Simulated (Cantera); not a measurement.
Source: NASA polynomial tables (part measured, part estimated), evaluated in Cantera. Values are per mole of reaction as written; species without (g) are pure solids or liquids, kept so even where they would boil at 1 bar.

Q: Between 450 and 575 K, where is each reaction favourable under standard conditions?
- 4 H₂O(g) + 5 Li + NO(g) ⇌ NH₃(g) + 5 LiOH

A: 
- 4 H₂O(g) + 5 Li + NO(g) ⇌ NH₃(g) + 5 LiOH: ΔG° is -1278 kJ at 450 K and -1187 kJ at 575 K; it stays negative (K > 1). ΔH° is -1602 kJ and ΔS° -721 J/K at 575 K.
